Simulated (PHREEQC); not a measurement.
Part of a PHREEQC output (ion-association model, wateq4f.dat) (species under 1e-09 mol/kgw left out):

```
Initial solution 1.

-----------------------------Solution composition------------------------------

	Elements           Molality       Moles

	As(5)             5.800e-04   5.800e-04
	F                 2.250e-01   2.250e-01
	N(-3)             1.100e-01   1.100e-01
	S(6)              9.300e-04   9.300e-04
	Si                8.300e-04   8.300e-04

----------------------------Description of solution----------------------------

                                       pH  =   3.143      Charge balance
                                       pe  =   4.000
                        Activity of water  =   0.995
                 Ionic strength (mol/kgw)  =   1.120e-01
                       Mass of water (kg)  =   1.000e+00
                 Total alkalinity (eq/kg)  =  -1.174e-01
                       Temperature (°C)  =  25.00
                  Electrical balance (eq)  =   4.987e-17
 Percent error, 100*(Cat-|An|)/(Cat+|An|)  =   0.00
                               Iterations  =  16
                                  Total H  = 1.115677e+02
                                  Total O  = 5.551226e+01

----------------------------Distribution of species----------------------------

                                               Log       Log       Log    mole V
   Species          Molality    Activity  Molality  Activity     Gamma  cm³/mol

   H+              8.761e-04   7.191e-04    -3.057    -3.143    -0.086      0.00
   H2O             5.551e+01   9.949e-01     1.744    -0.002     0.000     18.07
As(5)         5.800e-04
   H2AsO4-         5.232e-04   4.054e-04    -3.281    -3.392    -0.111     (0)
   H3AsO4          5.669e-05   5.817e-05    -4.247    -4.235     0.011     (0)
   HAsO4-2         1.082e-07   3.901e-08    -6.966    -7.409    -0.443     (0)
F             2.250e-01
   F-              8.457e-02   6.367e-02    -1.073    -1.196    -0.123     (0)
   HF              6.692e-02   6.867e-02    -1.174    -1.163     0.011     (0)
   HF2-            2.228e-02   1.678e-02    -1.652    -1.775    -0.123     (0)
   H2F2            1.197e-02   1.229e-02    -1.922    -1.911     0.011     (0)
   SiF6-2          8.300e-04   3.010e-04    -3.081    -3.522    -0.441     (0)
N(-3)         1.100e-01
   NH4+            1.097e-01   8.500e-02    -0.960    -1.071    -0.111     (0)
   NH4SO4-         3.060e-04   2.375e-04    -3.514    -3.624    -0.110     (0)
   NH3             6.737e-08   6.737e-08    -7.172    -7.172     0.000     (0)
S(6)          9.300e-04
   SO4-2           6.043e-04   2.169e-04    -3.219    -3.664    -0.445     (0)
   NH4SO4-         3.060e-04   2.375e-04    -3.514    -3.624    -0.110     (0)
   HSO4-           1.972e-05   1.516e-05    -4.705    -4.819    -0.114     (0)
Si            8.300e-04
   SiF6-2          8.300e-04   3.010e-04    -3.081    -3.522    -0.441     (0)

------------------------------Saturation indices-------------------------------

  Phase               SI** log IAP   log K(298 K,   1 atm)

  As2O5(cr)       -16.69     -8.46    8.23  As2O5
  Chalcedony      -10.41    -13.96   -3.55  SiO2
  Cristobalite    -10.37    -13.96   -3.59  SiO2
  H2(g)           -14.29    -17.44   -3.15  H2
  H2O(g)           -1.51     -0.00    1.51  H2O
  NH3(g)           -8.94     -7.17    1.77  NH3
  O2(g)           -54.62    -57.51   -2.89  O2
  Quartz           -9.98    -13.96   -3.98  SiO2
  Silicagel       -10.94    -13.96   -3.02  SiO2
  SiO2(a)         -11.24    -13.96   -2.71  SiO2

**For a gas, SI = log10(fugacity). Fugacity = pressure * phi / 1 atm.
  For ideal gases, phi = 1.
```

Task: What share of the As does its main species hold, and what mean charge does dissolved As carry?

Result: H2AsO4- holds 90 % of the As; over all its species the charge per As is -0.90.

Precipitation was switched off in this run. Species that the database lacks are ignored. wateq4f.dat counts part of the HF as a dimer, H2F2, which phreeqc.dat doesn't know; its constant is uncertain. SiF6-2 is the database's only silicon fluoride. Rows of some solids may be left out of the saturation table. The pe isn't typed and stays at its default of 4, so the indices of metals, sulfur and redox gases mean little.
